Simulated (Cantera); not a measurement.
Input: 1 mol SiC, 0.2 mol CO₂, 2 mol N₂, held at 1800 K and 133 Pa.

Cantera equilibrium calculation (NASA polynomials, part measured and part estimated; ideal gas, pure solids and liquids). Candidate condensed phases: C, Si, SiC, SiO₂, Si₂N₂O, Si₃N₄; 34 gas species. The numbers say what is thermodynamically allowed, not how fast it happens.

Base state: N₂ 0.833, CO 0.125, SiO 0.0414, Si 0.000443 (mole fractions); condensed: SiC(s).

Problem. What changes in the equilibrium state with this change: temperature from 1800 K to 1473 K?

Solution. 
```tsv
species	before	after
N₂	0.833	0.853
CO	0.125	0.147
SiO	0.0414	0.000731
Si	0.000443	4.54e-8
SiC(s), mol	0.899	0.867
Si₂N₂O(s), mol	0	0.0656
```
N₂ is the only nitrogen source here; it is nearly inert below about 1500 K, so the nitride shown seldom forms there in practice. Mutual solubility and eutectic melting of coexisting phases are not modelled.

Problem. What changes in the equilibrium state with this change: N₂ from 2 to 120 mol?

Solution. 
```tsv
species	before	after
N₂	0.833	0.996
CO	0.125	0.00268
SiO	0.0414	0.000636
Si	0.000443	0.000375
SiC(s), mol	0.899	0.876
```
